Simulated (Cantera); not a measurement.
An adiabatic, constant-pressure homogeneous reactor starts with CH₄ : C₂H₆ : C₃H₈ : O₂ : N₂ : CO₂ = 1 : 0.12 : 0.11 : 2.48 : 9.31 : 2.5 (molar parts), at 1248 K and 5.00 bar. Integrator tolerance rtol = 1e-08.

Computed with Cantera and GRI-Mech 3.0 (53 species, 325 reactions).

**Question.** What does this change do: initial temperature 1248 to 1275 K?

**Answer.** 
```csv
quantity,before,after
time of steepest temperature rise,1.04 ms,0.751 ms
temperature at 0.500 s,2498 K,2514 K
equilibrium temperature,2498 K,2514 K
x(CH₄) at 0.500 s,<1e-12 (gas-phase equilibrium <1e-12),<1e-12 (gas-phase equilibrium <1e-12)
x(C₂H₆) at 0.500 s,<1e-12 (gas-phase equilibrium <1e-12),<1e-12 (gas-phase equilibrium <1e-12)
x(C₃H₈) at 0.500 s,<1e-12 (gas-phase equilibrium <1e-12),<1e-12 (gas-phase equilibrium <1e-12)
x(N₂O) at 0.500 s,2.29e-7 (gas-phase equilibrium 2.29e-7),2.51e-7 (gas-phase equilibrium 2.51e-7)
x(H₂O₂) at 0.500 s,1.29e-7 (gas-phase equilibrium 1.29e-7),1.41e-7 (gas-phase equilibrium 1.41e-7)
x(CH₂CO) at 0.500 s,<1e-12 (gas-phase equilibrium <1e-12),<1e-12 (gas-phase equilibrium <1e-12)
```

**Question.** What does this change do: C2H6 0.12 to 0.18 parts?

**Answer.** 
| quantity | before | after |
|---|---|---|
| time of steepest temperature rise | 1.04 ms | 0.747 ms |
| temperature at 0.500 s | 2498 K | 2477 K |
| equilibrium temperature | 2498 K | 2477 K |
| x(CH₄) at 0.500 s | <1e-12 (gas-phase equilibrium <1e-12) | <1e-12 (gas-phase equilibrium <1e-12) |
| x(C₂H₆) at 0.500 s | <1e-12 (gas-phase equilibrium <1e-12) | <1e-12 (gas-phase equilibrium <1e-12) |
| x(C₃H₈) at 0.500 s | <1e-12 (gas-phase equilibrium <1e-12) | <1e-12 (gas-phase equilibrium <1e-12) |
| x(N₂O) at 0.500 s | 2.29e-7 (gas-phase equilibrium 2.29e-7) | 1.42e-7 (gas-phase equilibrium 1.42e-7) |
| x(H₂O₂) at 0.500 s | 1.29e-7 (gas-phase equilibrium 1.29e-7) | 8.26e-8 (gas-phase equilibrium 8.26e-8) |
| x(CH₂CO) at 0.500 s | <1e-12 (gas-phase equilibrium <1e-12) | <1e-12 (gas-phase equilibrium <1e-12) |

**Question.** What does this change do: initial temperature 1248 to 1100 K?

**Answer.** 
```
quantity                                                            before                                    after
---------------------------------  ---------------------------------------  ---------------------------------------
time of steepest temperature rise                                  1.04 ms                                  6.71 ms
temperature at 0.500 s                                              2498 K                                   2404 K
equilibrium temperature                                             2498 K                                   2404 K
x(CH₄) at 0.500 s                    <1e-12 (gas-phase equilibrium <1e-12)    <1e-12 (gas-phase equilibrium <1e-12)
x(C₂H₆) at 0.500 s                   <1e-12 (gas-phase equilibrium <1e-12)    <1e-12 (gas-phase equilibrium <1e-12)
x(C₃H₈) at 0.500 s                   <1e-12 (gas-phase equilibrium <1e-12)    <1e-12 (gas-phase equilibrium <1e-12)
x(N₂O) at 0.500 s                  2.29e-7 (gas-phase equilibrium 2.29e-7)  1.27e-7 (gas-phase equilibrium 1.27e-7)
x(H₂O₂) at 0.500 s                 1.29e-7 (gas-phase equilibrium 1.29e-7)  6.93e-8 (gas-phase equilibrium 6.93e-8)
x(CH₂CO) at 0.500 s                  <1e-12 (gas-phase equilibrium <1e-12)    <1e-12 (gas-phase equilibrium <1e-12)
```
